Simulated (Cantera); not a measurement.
A closed system holds: 1 mol CH₃SiH₃, a varied amount of C₂H₄, 730 mol H₂, 0.26 mol C₃H₈, equilibrated at 0.133 bar.

Equilibrium computed with Cantera from the NASA thermochemical tables; the gas is ideal and each condensed phase is pure. Candidate condensed phases: C, C₆H₆, C₇H₈, C₈H₁₈, Si, SiC; 87 gas species. The feed counts by its element totals alone. Equilibrium is a limit: real reactors are often held back by kinetics, nucleation or transport.

Q: What condenses at these points (T in °C, n(C₂H₄) in mol): (2075, 0.08); (1875, 0.08); (1625, 0.86); (1675, 0.26); (1625, 0.26); (1725, 0.12)?

A: 
```csv
T (°C),n(C₂H₄) in mol,condensed phases,Si condensed (%)
2075,0.08,gas only,0.0
1875,0.08,SiC,74.8
1625,0.86,C + SiC,99.5
1675,0.26,C + SiC,99.0
1625,0.26,C + SiC,99.5
1725,0.12,SiC,97.8
```
